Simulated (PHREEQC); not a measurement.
PHREEQC input (Pitzer model, pitzer.dat):

```
SOLUTION 1
  temp 25
  units mol/kgw
  pH 7 charge
  C(4) 0.155
  K 0.025
  Na 0.26
END
```

Output (species under 1e-10 mol/kgw left out):

```
Initial solution 1.

-----------------------------Solution composition------------------------------

	Elements           Molality       Moles

	C(4)              1.550e-01   1.550e-01
	K                 2.500e-02   2.500e-02
	Na                2.600e-01   2.600e-01

----------------------------Description of solution----------------------------

                                       pH  =  10.504      Charge balance
                                       pe  =   4.000
    Specific Conductance (µS/cm,  25°C)  = 21561
                        Density (g/cm³)  =   1.01272
                               Volume (L)  =   1.00353
                        Activity of water  =   0.994
                 Ionic strength (mol/kgw)  =   4.145e-01
                       Mass of water (kg)  =   1.000e+00
                 Total alkalinity (eq/kg)  =   2.850e-01
                       Total CO2 (mol/kg)  =   1.550e-01
                       Temperature (°C)  =  25.00
                  Electrical balance (eq)  =  -1.386e-12
 Percent error, 100*(Cat-|An|)/(Cat+|An|)  =  -0.00
                               Iterations  =  13
                         Gamma iterations  =   3
                      Osmotic coefficient  =   0.80246
                         Density of water  =   0.99704
                                  Total H  = 1.110384e+02
                                  Total O  = 5.597168e+01

----------------------------Distribution of species----------------------------

                                                    MacInnes  MacInnes
                                MacInnes       Log       Log       Log    mole V
   Species          Molality    Activity  Molality  Activity     Gamma  cm³/mol

   OH-             4.673e-04   3.210e-04    -3.330    -3.494    -0.163     -3.08
   H2O             5.551e+01   9.937e-01     1.744    -0.003     0.000     18.07
C(4)          1.550e-01
   CO3-2           1.295e-01   2.523e-02    -0.888    -1.598    -0.710     -1.21
   HCO3-           2.547e-02   1.727e-02    -1.594    -1.763    -0.169     26.01
   CO2             1.141e-06   1.195e-06    -5.943    -5.922     0.020     34.43
K             2.500e-02
   K+              2.500e-02   1.653e-02    -1.602    -1.782    -0.180      9.50
Na            2.600e-01
   Na+             2.600e-01   1.682e-01    -0.585    -0.774    -0.189     -0.70

------------------------------Saturation indices-------------------------------

  Phase               SI** log IAP   log K(298 K,   1 atm)

  CO2(g)           -4.45     -5.92   -1.47  CO2
  H2O(g)           -1.51     -0.00    1.50  H2O
  Kalicinite       -3.94    -13.88   -9.94  KHCO3
  Nahcolite        -2.13    -12.88  -10.74  NaHCO3
  Natron           -2.35     -3.17   -0.82  Na2CO3:10H2O
  Trona            -4.64    -16.03  -11.38  Na3H(CO3)2:2H2O

**For a gas, SI = log10(fugacity). Fugacity = pressure * phi / 1 atm.
  For ideal gases, phi = 1.
```

Precipitation was switched off in this run. Species that the database lacks are ignored. Rows of some solids may be left out of the saturation table. The pe isn't typed and stays at its default of 4, so the indices of metals, sulfur and redox gases mean little.
